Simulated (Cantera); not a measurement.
Input (Python, Cantera):

```python
import numpy as np
import cantera as ct

gas = ct.Solution("gri30.yaml")


def delay(T, t_max=10):
    gas.TPX = T, 370000, {'C2H4': 1, 'O2': 2.73, 'N2': 10.3}
    reactor = ct.IdealGasConstPressureReactor(gas, clone=False)
    net = ct.ReactorNet([reactor])
    net.rtol, net.atol = 1e-8, 1e-16
    while net.time < t_max:
        t_old, T_old = net.time, reactor.T
        net.step()
        if reactor.T > T + 400:  # ignition: a rise of 400 K
            return t_old + (T + 400 - T_old) / (reactor.T - T_old) * (net.time - t_old)
    return np.nan


taus = []
for T in [1148, 1223, 1298, 1373, 1448, 1523, 1598]:
    taus.append(delay(T))
    print(f"T0 = {T:6g} K   tau = {taus[-1]:.4e} s")
```

It prints:

```
T0 =   1148 K   tau = 2.8169e-03 s
T0 =   1223 K   tau = 3.8657e-04 s
T0 =   1298 K   tau = 7.3847e-05 s
T0 =   1373 K   tau = 2.6026e-05 s
T0 =   1448 K   tau = 1.4146e-05 s
T0 =   1523 K   tau = 9.2213e-06 s
T0 =   1598 K   tau = 6.6042e-06 s
```

Cantera simulation using GRI-Mech 3.0 (53 species, 325 reactions); the numbers are that mechanism's predictions, not measurements. GRI-Mech 3.0 was tuned for natural gas; its chemistry of ethylene as a main component is partial and can be far from experiment.
